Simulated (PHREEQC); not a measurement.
Part of a PHREEQC output (ion-association model, phreeqc.dat) (species under 1e-09 mol/kgw left out):

```
Initial solution 1.

-----------------------------Solution composition------------------------------

	Elements           Molality       Moles

	F                 8.450e-02   8.450e-02
	N(-3)             5.000e-04   5.000e-04

----------------------------Description of solution----------------------------

                                       pH  =   2.047      Charge balance
                                       pe  =   4.000
    Specific Conductance (µS/cm,   5°C)  = 2149
                        Density (g/cm³)  =   1.00082
                               Volume (L)  =   1.00088
                        Activity of water  =   0.998
                 Ionic strength (mol/kgw)  =   1.032e-02
                       Mass of water (kg)  =   1.000e+00
                 Total alkalinity (eq/kg)  =  -8.400e-02
                       Temperature (°C)  =   5.00
                  Electrical balance (eq)  =  -1.387e-12
 Percent error, 100*(Cat-|An|)/(Cat+|An|)  =  -0.00
                               Iterations  =   8
                                  Total H  = 1.110984e+02
                                  Total O  = 5.550622e+01

----------------------------Distribution of species----------------------------

                                               Log       Log       Log    mole V
   Species          Molality    Activity  Molality  Activity     Gamma  cm³/mol

   H+              9.816e-03   8.979e-03    -2.008    -2.047    -0.039      0.00
   H2O             5.551e+01   9.984e-01     1.744    -0.001     0.000     18.02
F             8.450e-02
   HF              7.229e-02   7.246e-02    -1.141    -1.140     0.001     11.23
   F-              8.419e-03   7.591e-03    -2.075    -2.120    -0.045     -1.88
   HF2-            1.897e-03   1.714e-03    -2.722    -2.766    -0.044     20.63
N(-3)         5.000e-04
   NH4+            5.000e-04   4.494e-04    -3.301    -3.347    -0.046     16.99

------------------------------Saturation indices-------------------------------

  Phase               SI** log IAP   log K(278 K,   1 atm)

  H2(g)           -12.12    -15.15   -3.03  H2
  H2O(g)           -2.06     -0.00    2.06  H2O
  NH3(g)          -13.45    -11.20    2.25  NH3
  O2(g)           -66.28    -69.00   -2.71  O2

**For a gas, SI = log10(fugacity). Fugacity = pressure * phi / 1 atm.
  For ideal gases, phi = 1.
```

Problem. What share of the F does its main species hold, and what mean charge does dissolved F carry?

Solution. HF holds 86 % of the F; over all its species the charge per F is -0.12.

Precipitation was switched off in this run. Complexes and solids missing from the database can't appear. At this temperature some constants are extrapolated from 25 °C, and those without enthalpy data are left unchanged. Rows of some solids may be left out of the saturation table. The pe isn't typed and stays at its default of 4, so the indices of metals, sulfur and redox gases mean little. The printed conductance leaves out ions that have no diffusion coefficient in the database. Solids whose constants lack an enthalpy keep their 25 °C log K in the table.
